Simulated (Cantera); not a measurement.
**Premixed flame**

A freely propagating, adiabatic, planar premixed flame of 9.29 % C₂H₄, 15.8 % O₂, 74.9 % N₂, unburnt at 448 K and 320000 Pa; mixture-averaged transport, grid criteria slope 0.08 and curve 0.16, no radiation.

Model: GRI-Mech 3.0 (53 species, 325 reactions), integrated in Cantera. GRI-Mech 3.0 was tuned for natural gas; its chemistry of ethylene as a main component is partial and can be far from experiment. Burning velocities carry a grid error of a few per cent, more on coarse grids.

```
z (mm)   T (K)  u (m/s)    x C₂H₄      x O₂     x H₂O     x NO    x H₂O₂    x C₂H
-------  -----  -------  --------  --------  --------  -------  --------  -------
-0.492     448    0.477    0.0928     0.158   2.83e-5    <1e-8   2.17e-7    <1e-8
-0.328     450    0.481    0.0925     0.157  0.000247    <1e-8   2.35e-6    <1e-8
-0.246     456    0.489    0.0920     0.156  0.000935    <1e-8   1.02e-5    <1e-8
-0.164     498    0.538    0.0902     0.152   0.00480    <1e-8   6.34e-5    <1e-8
-0.0820    766    0.846    0.0774     0.127    0.0262  2.73e-8  0.000380    <1e-8
-0.0410   1095     1.23    0.0563    0.0934    0.0502  1.65e-7  0.000488    <1e-8
0         1440     1.65    0.0290    0.0550    0.0753  4.16e-7  0.000112  2.06e-7
0.0410    1648     1.92    0.0117    0.0307    0.0905  7.81e-7   4.09e-6  9.18e-7
0.0820    1760     2.06   0.00445    0.0181    0.0982  1.25e-6   8.95e-7  1.59e-6
0.164     1866     2.19  0.000757   0.00740     0.104  2.09e-6   2.47e-7  1.85e-6
0.328     1929     2.26  0.000130   0.00204     0.105  2.80e-6   4.91e-8  1.16e-6
0.656     1952     2.29   4.64e-5  0.000458     0.103  3.02e-6     <1e-8  5.69e-7
1.31      1958     2.30   2.68e-5   7.88e-5     0.101  3.06e-6     <1e-8  3.64e-7
```
x: mole fraction of selected species; z is measured from the peak of heat release.

- laminar burning velocity = 47.6 cm/s
- thermal thickness = 0.164 mm
- peak x(H₂O₂) = 0.000507
- peak x(C₂H) = 1.89e-6
- grid points = 123
